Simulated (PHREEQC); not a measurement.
A made-up water analysis in mg/kgw, 25 °C, pH 7.07: Na 6870; K 2730; Ca 3.65; Mg 1830; Cl 17800; S(6) as SO4 1850; Alkalinity as HCO3 576; Br 441; Ba 2.75.

Cl is adjusted to close the charge balance.
Valence states are taken as typed.

The numbers come from PHREEQC with the Pitzer model, pitzer.dat.

```tsv
quantity	before	after
HCO3- (mol/kgw)	0.00927	0.00926
CO2 (mol/kgw)	0.000980	0.000876
MgCO3 (mol/kgw)	4.87e-5	4.66e-5
CO3-2 (mol/kgw)	3.44e-5	4.16e-5
MgOH+ (mol/kgw)	3.58e-7	3.41e-7
HSO4- (mol/kgw)	2.26e-8	1.76e-8
SI of Magnesite (MgCO3)	+0.59	+0.57
SI of Barite (BaSO4)	+1.69	+1.55
```

Name the change that produced these shifts.
A. Alkalinity from 576 to 1150 mg/kgw
B. temperature from 25 to 30 °C at the same typed pH
C. pH from 7.07 to 6.07 at the same alkalinity
D. Na from 6870 to 13700 mg/kgw

D, Na from 6870 to 13700 mg/kgw

This is a speciation only: nothing precipitates in the calculation. Some of these states are supersaturated (in Barite, Magnesite (slow to form), for instance).
